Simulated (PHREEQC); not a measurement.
Part of a PHREEQC output (ion-association model, wateq4f.dat) (species under 1e-09 mol/kgw left out):

```
Initial solution 1.

-----------------------------Solution composition------------------------------

	Elements           Molality       Moles

	Cl                1.680e-01   1.680e-01
	Cu(2)             1.500e-03   1.500e-03
	Fe(3)             5.600e-02   5.600e-02
	N(5)              7.100e-03   7.100e-03

----------------------------Description of solution----------------------------

                                       pH  =   1.655      Charge balance
                                       pe  =   4.000
                        Activity of water  =   0.996
                 Ionic strength (mol/kgw)  =   2.345e-01
                       Mass of water (kg)  =   1.000e+00
                 Total alkalinity (eq/kg)  =  -1.161e-01
                       Temperature (°C)  =  90.00
                  Electrical balance (eq)  =  -2.567e-12
 Percent error, 100*(Cat-|An|)/(Cat+|An|)  =  -0.00
                               Iterations  =  13
                                  Total H  = 1.110659e+02
                                  Total O  = 5.555221e+01

----------------------------Distribution of species----------------------------

                                               Log       Log       Log    mole V
   Species          Molality    Activity  Molality  Activity     Gamma  cm³/mol

   H+              2.880e-02   2.214e-02    -1.541    -1.655    -0.114      0.00
   H2O             5.551e+01   9.962e-01     1.744    -0.002     0.000     18.66
Cl            1.680e-01
   Cl-             1.390e-01   9.266e-02    -0.857    -1.033    -0.176     (0)
   FeCl+2          2.666e-02   6.373e-03    -1.574    -2.196    -0.621     (0)
   CuCl+           8.363e-04   5.643e-04    -3.078    -3.248    -0.171     (0)
   FeCl2+          6.860e-04   4.859e-04    -3.164    -3.313    -0.150     (0)
   CuCl2           4.738e-05   5.000e-05    -4.324    -4.301     0.023     (0)
   FeCl3           4.266e-06   4.502e-06    -5.370    -5.347     0.023     (0)
   CuCl3-          6.271e-08   4.232e-08    -7.203    -7.373    -0.171     (0)
Cu(2)         1.500e-03
   CuCl+           8.363e-04   5.643e-04    -3.078    -3.248    -0.171     (0)
   Cu+2            6.163e-04   1.659e-04    -3.210    -3.780    -0.570     (0)
   CuCl2           4.738e-05   5.000e-05    -4.324    -4.301     0.023     (0)
   CuCl3-          6.271e-08   4.232e-08    -7.203    -7.373    -0.171     (0)
Fe(3)         5.600e-02
   FeCl+2          2.666e-02   6.373e-03    -1.574    -2.196    -0.621     (0)
   FeOH+2          1.180e-02   2.821e-03    -1.928    -2.550    -0.621     (0)
   Fe2(OH)2+4      5.873e-03   2.360e-05    -2.231    -4.627    -2.396     (0)
   Fe+3            4.467e-03   4.195e-04    -2.350    -3.377    -1.027     (0)
   FeCl2+          6.860e-04   4.859e-04    -3.164    -3.313    -0.150     (0)
   Fe(OH)2+        4.492e-04   3.180e-04    -3.348    -3.498    -0.150     (0)
   Fe3(OH)4+5      6.318e-05   1.140e-08    -4.199    -7.943    -3.744     (0)
   FeCl3           4.266e-06   4.502e-06    -5.370    -5.347     0.023     (0)
   Fe(OH)3         1.788e-08   1.887e-08    -7.748    -7.724     0.023     (0)
N(5)          7.100e-03
   NO3-            7.100e-03   4.588e-03    -2.149    -2.338    -0.190     (0)

------------------------------Saturation indices-------------------------------

  Phase               SI** log IAP   log K(363 K,   1 atm)

  Atacamite        -8.52     -3.63    4.89  Cu2(OH)3Cl
  Cu(OH)2          -7.11     -0.47    6.64  Cu(OH)2
  Cu2(OH)3NO3     -11.90     -4.94    6.96  Cu2(OH)3NO3
  Fe(OH)2.7Cl.3     3.82      0.78   -3.04  Fe(OH)2.7Cl0.3
  Fe(OH)3(a)       -3.31      1.58    4.89  Fe(OH)3
  Goethite          4.48      1.58   -2.90  FeOOH
  H2(g)           -11.31    -14.69   -3.38  H2
  H2O(g)           -0.13     -0.00    0.13  H2O
  Hematite         11.22      3.17   -8.05  Fe2O3
  Maghemite        -3.22      3.17    6.39  Fe2O3
  Melanothallite   -7.96     -5.85    2.11  CuCl2
  O2(g)           -42.67    -45.78   -3.11  O2
  Tenorite         -6.09     -0.47    5.62  CuO

**For a gas, SI = log10(fugacity). Fugacity = pressure * phi / 1 atm.
  For ideal gases, phi = 1.
```

Problem. What share of the Cl does its main species hold, and what mean charge does dissolved Cl carry?

Solution. Cl- holds 83 % of the Cl; over all its species the charge per Cl is -0.50.

Precipitation was switched off in this run. The solution is supersaturated, for example in Hematite (slow to form), Goethite (slow to form), so a real one may precipitate; this is no full list. Away from 25 °C the constants follow the database's enthalpies or fits; those with neither stay at their 25 °C values. Rows of some solids may be left out of the saturation table. The pe isn't typed and stays at its default of 4, so the indices of metals, sulfur and redox gases mean little. Solids whose constants lack an enthalpy keep their 25 °C log K in the table.
